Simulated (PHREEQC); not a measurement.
PHREEQC input (ion-association model, wateq4f.dat):

```
SOLUTION 1
  temp 25
  units mol/kgw
  pH 7 charge
  S(6) 0.28
  Li 0.5
END
```

Output (species under 1e-08 mol/kgw left out):

```
Initial solution 1.

-----------------------------Solution composition------------------------------

	Elements           Molality       Moles

	Li                5.000e-01   5.000e-01
	S(6)              2.800e-01   2.800e-01

----------------------------Description of solution----------------------------

                                       pH  =   2.006      Charge balance
                                       pe  =   4.000
                        Activity of water  =   0.988
                 Ionic strength (mol/kgw)  =   6.192e-01
                       Mass of water (kg)  =   1.000e+00
                 Total alkalinity (eq/kg)  =  -6.000e-02
                       Temperature (°C)  =  25.00
                  Electrical balance (eq)  =  -1.448e-10
 Percent error, 100*(Cat-|An|)/(Cat+|An|)  =  -0.00
                               Iterations  =   9
                                  Total H  = 1.110724e+02
                                  Total O  = 5.662622e+01

----------------------------Distribution of species----------------------------

                                               Log       Log       Log    mole V
   Species          Molality    Activity  Molality  Activity     Gamma  cm³/mol

   H+              1.303e-02   9.866e-03    -1.885    -2.006    -0.121      0.00
   H2O             5.551e+01   9.876e-01     1.744    -0.005     0.000     18.07
Li            5.000e-01
   Li+             4.366e-01   3.039e-01    -0.360    -0.517    -0.157     (0)
   LiSO4-          6.342e-02   4.238e-02    -1.198    -1.373    -0.175     (0)
S(6)          2.800e-01
   SO4-2           1.696e-01   3.194e-02    -0.771    -1.496    -0.725     (0)
   LiSO4-          6.342e-02   4.238e-02    -1.198    -1.373    -0.175     (0)
   HSO4-           4.697e-02   3.064e-02    -1.328    -1.514    -0.186     (0)

------------------------------Saturation indices-------------------------------

  Phase               SI** log IAP   log K(298 K,   1 atm)

  H2(g)           -12.01    -15.16   -3.15  H2
  H2O(g)           -1.52     -0.01    1.51  H2O
  O2(g)           -59.18    -62.07   -2.89  O2

**For a gas, SI = log10(fugacity). Fugacity = pressure * phi / 1 atm.
  For ideal gases, phi = 1.
```

Precipitation was switched off in this run. Rows of some solids may be left out of the saturation table. The pe isn't typed and stays at its default of 4, so the indices of metals, sulfur and redox gases mean little.
